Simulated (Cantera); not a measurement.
Input: 1 mol CHF3, 1 mol H2, held at 0.0683 Torr.

These are equilibrium values from Cantera (NASA tables, ideal gas, pure condensed phases), not measurements of a reactor. Candidate condensed phases: C, C6H6, C7H8, C8H18; 95 gas species. The numbers say what is thermodynamically allowed, not how fast it happens. All values below are at 2950 K.

Base state: H 0.382, F 0.375, HF 0.126, C 0.0761, C3 0.0217, C2 0.00984, CF 0.00864, H2 0.000727 (mole fractions); condensed: gas only.

What changes in the equilibrium state with this change: H2 from 1 to 3.3 mol?


```json
[
 {"species": "H", "before": "0.382", "after": "0.634"},
 {"species": "F", "before": "0.375", "after": "0.186"},
 {"species": "HF", "before": "0.126", "after": "0.104"},
 {"species": "C3", "before": "0.0217", "after": "0.00890"},
 {"species": "C", "before": "0.0761", "after": "0.0565"},
 {"species": "CF2", "before": "2.20e-5", "after": "4.02e-6"},
 {"species": "C5", "before": "1.67e-5", "after": "3.79e-6"},
 {"species": "C4", "before": "1.40e-5", "after": "4.28e-6"}
]
```
